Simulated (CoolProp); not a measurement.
A simple Rankine cycle with R1234yf: condensing at 305.15 K, boiler at 1.96 MPa, turbine inlet 409 K, turbine efficiency 0.9, pump efficiency 0.8, no recuperator. Each further row changes one setting.

Model: reference Helmholtz-energy equation of state, Lemmon 2022, in CoolProp.

| case | thermal efficiency (%) | net work (kJ/kg) | heat in (kJ/kg) | turbine exit temperature (K) | volume ratio over the turbine |
|---|---|---|---|---|---|
| as stated | 7.7 | 18.5 | 240 | ___ | 2.40 |
| condensing temperature 297.15 K | 9.3 | 23.3 | 251 | ___ | 2.98 |
| boiler pressure 1.37 MPa | ___ | 11.5 | 246 | ___ | ___ |
| turbine efficiency 0.8 | 6.8 | ___ | 240 | ___ | ___ |

Problem. Fill in the missing entries.

Solution. 
- as stated, turbine exit temperature (K): 381.8
- condensing temperature 297.15 K, turbine exit temperature (K): 375.6
- boiler pressure 1.37 MPa, thermal efficiency (%): 4.7
- boiler pressure 1.37 MPa, turbine exit temperature (K): 393.8
- boiler pressure 1.37 MPa, volume ratio over the turbine: 1.65
- turbine efficiency 0.8, net work (kJ/kg): 16.3
- turbine efficiency 0.8, turbine exit temperature (K): 383.8
- turbine efficiency 0.8, volume ratio over the turbine: 2.42
